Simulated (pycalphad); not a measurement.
# Effect of Si content in Al-Si-Zr

Computed with pycalphad from the COST 507 light-alloy database (1999), at 1 atm. These are 1990s assessments: newer ones move some temperatures and phases. The system is extrapolated from its subsystems; higher-order compounds may be missing. Phase fractions are per mole of atoms.

```tsv
alloy	liquidus (°C)	first solid	solidus (°C)	phases at 302 °C
Al-0.05147Si-24.97Zr (wt.%)	1462	AL3ZR	655	fcc 0.64, AL3ZR 0.36, SIZR under 0.01
Al-0.1887Si-24.97Zr (wt.%)	1458	AL3ZR	651	fcc 0.65, AL3ZR 0.35, SIZR under 0.01
Al-0.2831Si-24.96Zr (wt.%)	1456	AL3ZR	651	fcc 0.65, AL3ZR 0.35, SIZR 0.01
Al-0.7547Si-24.96Zr (wt.%)	1446	AL3ZR	651	fcc 0.66, AL3ZR 0.32, SIZR 0.02
```

Database names, with the compositions (at.%) that they take in these runs: AL3ZR: Al 75 Zr 25; SIZR: Si 50 Zr 50.
